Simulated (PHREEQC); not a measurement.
PHREEQC input (ion-association model, phreeqc.dat):

```
SOLUTION 1
  temp 25
  units mol/kgw
  pH 7 charge
  Cl 0.0082
  Fe(2) 0.0041
  S(6) 0.2578
  Mg 0.25
  Al 0.0052
END
```

Output (species under 1e-12 mol/kgw left out):

```
Initial solution 1.

-----------------------------Solution composition------------------------------

	Elements           Molality       Moles

	Al                5.200e-03   5.200e-03
	Cl                8.200e-03   8.200e-03
	Fe(2)             4.100e-03   4.100e-03
	Mg                2.500e-01   2.500e-01
	S(6)              2.578e-01   2.578e-01

----------------------------Description of solution----------------------------

                                       pH  =   4.739      Charge balance
                                       pe  =   4.000
    Specific Conductance (µS/cm,  25°C)  = 15047
                        Density (g/cm³)  =   1.02786
                               Volume (L)  =   1.00355
                        Activity of water  =   0.994
                 Ionic strength (mol/kgw)  =   4.228e-01
                       Mass of water (kg)  =   1.000e+00
                 Total alkalinity (eq/kg)  =   1.409e-14
                       Temperature (°C)  =  25.00
                  Electrical balance (eq)  =   3.741e-14
 Percent error, 100*(Cat-|An|)/(Cat+|An|)  =   0.00
                               Iterations  =  11
                                  Total H  = 1.110126e+02
                                  Total O  = 5.653750e+01

----------------------------Distribution of species----------------------------

                                               Log       Log       Log    mole V
   Species          Molality    Activity  Molality  Activity     Gamma  cm³/mol

   H+              2.370e-05   1.825e-05    -4.625    -4.739    -0.113      0.00
   OH-             8.530e-10   5.510e-10    -9.069    -9.259    -0.190     -3.06
   H2O             5.551e+01   9.937e-01     1.744    -0.003     0.000     18.07
Al            5.200e-03
   AlSO4+          2.835e-03   1.921e-03    -2.547    -2.716    -0.169     (0)
   Al(SO4)2-       2.010e-03   1.362e-03    -2.697    -2.866    -0.169     (0)
   Al+3            2.846e-04   2.709e-05    -3.546    -4.567    -1.021    -40.48
   AlOH+2          6.052e-05   1.465e-05    -4.218    -4.834    -0.616    -26.73
   Al(OH)2+        8.912e-06   6.251e-06    -5.050    -5.204    -0.154     (0)
   Al(OH)3         4.549e-08   5.015e-08    -7.342    -7.300     0.042     (0)
   AlHSO4+2        1.091e-08   3.109e-09    -7.962    -8.507    -0.545     (0)
   Al(OH)4-        7.595e-09   5.145e-09    -8.119    -8.289    -0.169     (0)
Cl            8.200e-03
   Cl-             8.194e-03   5.419e-03    -2.086    -2.266    -0.180     18.64
   FeCl+           5.639e-06   4.121e-06    -5.249    -5.385    -0.136     (0)
Fe(2)         4.100e-03
   Fe+2            2.101e-03   5.509e-04    -2.678    -3.259    -0.581    -20.95
   FeSO4           1.993e-03   2.197e-03    -2.701    -2.658     0.042     18.97
   FeCl+           5.639e-06   4.121e-06    -5.249    -5.385    -0.136     (0)
   FeHSO4+         3.607e-07   2.635e-07    -6.443    -6.579    -0.136     (0)
   FeOH+           1.372e-08   9.484e-09    -7.863    -8.023    -0.160     (0)
Mg            2.500e-01
   MgSO4           1.468e-01   1.618e-01    -0.833    -0.791     0.042      5.84
   Mg+2            1.032e-01   3.078e-02    -0.986    -1.512    -0.525    -20.64
   MgOH+           8.377e-09   6.085e-09    -8.077    -8.216    -0.139     (0)
S(6)          2.578e-01
   MgSO4           1.468e-01   1.618e-01    -0.833    -0.791     0.042      5.84
   SO4-2           1.021e-01   2.242e-02    -0.991    -1.649    -0.658     16.85
   AlSO4+          2.835e-03   1.921e-03    -2.547    -2.716    -0.169     (0)
   Al(SO4)2-       2.010e-03   1.362e-03    -2.697    -2.866    -0.169     (0)
   FeSO4           1.993e-03   2.197e-03    -2.701    -2.658     0.042     18.97
   HSO4-           5.446e-05   3.979e-05    -4.264    -4.400    -0.136     40.82
   FeHSO4+         3.607e-07   2.635e-07    -6.443    -6.579    -0.136     (0)
   AlHSO4+2        1.091e-08   3.109e-09    -7.962    -8.507    -0.545     (0)

------------------------------Saturation indices-------------------------------

  Phase               SI** log IAP   log K(298 K,   1 atm)

  Al(OH)3(a)       -1.16      9.64   10.80  Al(OH)3
  Gibbsite          1.53      9.64    8.11  Al(OH)3
  H2(g)           -17.53    -20.63   -3.10  H2
  H2O(g)           -1.51     -0.00    1.50  H2O
  Melanterite      -2.72     -4.93   -2.21  FeSO4:7H2O
  O2(g)           -48.24    -51.13   -2.89  O2

**For a gas, SI = log10(fugacity). Fugacity = pressure * phi / 1 atm.
  For ideal gases, phi = 1.
```

This is a speciation only: nothing precipitates in the calculation. Saturation is exceeded, for instance for Gibbsite (slow to form); the values hold only as long as no solid forms. Species that the database lacks are ignored. Rows of some solids may be left out of the saturation table. The pe isn't typed and stays at its default of 4, so the indices of metals, sulfur and redox gases mean little.
